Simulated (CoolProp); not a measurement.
Vapour-liquid equilibrium of R125 (1) + CF3OCH3 (HFE-143m) (2) at 246.2 K; x and y are mole fractions of (1).

The numbers come from the multi-fluid Helmholtz-energy mixture model, Lemmon 2005 and Akasaka 2012; pair parameters Bell 2016 in CoolProp.

| x | bubble pressure (bar) | y at the bubble point | dew pressure at overall composition x (bar) | liquid density (mol/L) |
|---|---|---|---|---|
| 0.05 | 0.9462 | 0.121 | 0.9013 | 12.43 |
| 0.15 | 1.101 | [?] | [?] | 12.39 |
| 0.25 | 1.263 | 0.474 | 1.041 | 12.35 |
| 0.35 | 1.430 | [?] | 1.129 | 12.31 |
| 0.45 | 1.602 | 0.694 | 1.234 | 12.26 |
| 0.55 | 1.776 | 0.773 | 1.361 | 12.21 |
| 0.65 | 1.952 | 0.839 | 1.520 | 12.16 |
| 0.75 | 2.130 | 0.894 | 1.721 | 12.11 |
| 0.85 | 2.309 | 0.941 | 1.986 | 12.05 |
| 0.95 | 2.489 | 0.981 | 2.348 | [?] |

Complete the blanks.


- 0.15, y at the bubble point: 0.320
- 0.15, dew pressure at overall composition x (bar): 0.9659
- 0.35, y at the bubble point: 0.596
- 0.95, liquid density (mol/L): 11.98

No azeotrope shows between x = 0.05 and 0.95.

The pair parameters rest on a limited set of measurements; away from them the model extrapolates.
